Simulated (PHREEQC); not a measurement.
Part of a PHREEQC output (ion-association model, phreeqc.dat) (species under 1e-09 mol/kgw left out):

```
Initial solution 1.

-----------------------------Solution composition------------------------------

	Elements           Molality       Moles

	F                 2.722e-01   2.722e-01
	N(-3)             1.900e-04   1.900e-04
	Si                2.700e-02   2.700e-02

----------------------------Description of solution----------------------------

                                       pH  =   1.327      Charge balance
                                       pe  =   4.000
    Specific Conductance (µS/cm,  25°C)  = 16801
                        Density (g/cm³)  =   1.00060
                               Volume (L)  =   1.00549
                        Activity of water  =   0.997
                 Ionic strength (mol/kgw)  =   8.379e-02
                       Mass of water (kg)  =   1.000e+00
                 Total alkalinity (eq/kg)  =  -2.720e-01
                       Temperature (°C)  =  25.00
                  Electrical balance (eq)  =  -1.576e-13
 Percent error, 100*(Cat-|An|)/(Cat+|An|)  =  -0.00
                               Iterations  =  13
                                  Total H  = 1.111772e+02
                                  Total O  = 5.550622e+01

----------------------------Distribution of species----------------------------

                                               Log       Log       Log    mole V
   Species          Molality    Activity  Molality  Activity     Gamma  cm³/mol

   H+              5.660e-02   4.713e-02    -1.247    -1.327    -0.080      0.00
   H2O             5.551e+01   9.967e-01     1.744    -0.001     0.000     18.07
F             2.722e-01
   HF              1.066e-01   1.087e-01    -0.972    -0.964     0.008     12.50
   SiF6-2          2.700e-02   1.074e-02    -1.569    -1.969    -0.400     43.54
   F-              1.984e-03   1.537e-03    -2.702    -2.813    -0.111     -1.07
   HF2-            8.101e-04   6.410e-04    -3.091    -3.193    -0.102     22.30
N(-3)         1.900e-04
   NH4+            1.900e-04   1.444e-04    -3.721    -3.841    -0.119     18.16
Si            2.700e-02
   SiF6-2          2.700e-02   1.074e-02    -1.569    -1.969    -0.400     43.54

------------------------------Saturation indices-------------------------------

  Phase               SI** log IAP   log K(298 K,   1 atm)

  Chalcedony       -6.41     -9.97   -3.55  SiO2
  H2(g)           -10.70    -13.80   -3.10  H2
  H2O(g)           -1.50     -0.00    1.50  H2O
  NH3(g)          -13.55    -11.76    1.80  NH3
  O2(g)           -61.88    -64.78   -2.89  O2
  Quartz           -5.99     -9.97   -3.98  SiO2
  SiO2(a)          -7.25     -9.97   -2.71  SiO2

**For a gas, SI = log10(fugacity). Fugacity = pressure * phi / 1 atm.
  For ideal gases, phi = 1.
```

What share of the F does its main species hold, and what mean charge does dissolved F carry?

SiF6-2 holds 60 % of the F; over all its species the charge per F is -0.21.

This is a speciation only: nothing precipitates in the calculation. Complexes and solids missing from the database can't appear. SiF6-2 is the database's only silicon fluoride. Rows of some solids may be left out of the saturation table. The pe isn't typed and stays at its default of 4, so the indices of metals, sulfur and redox gases mean little. The printed conductance leaves out ions that have no diffusion coefficient in the database.
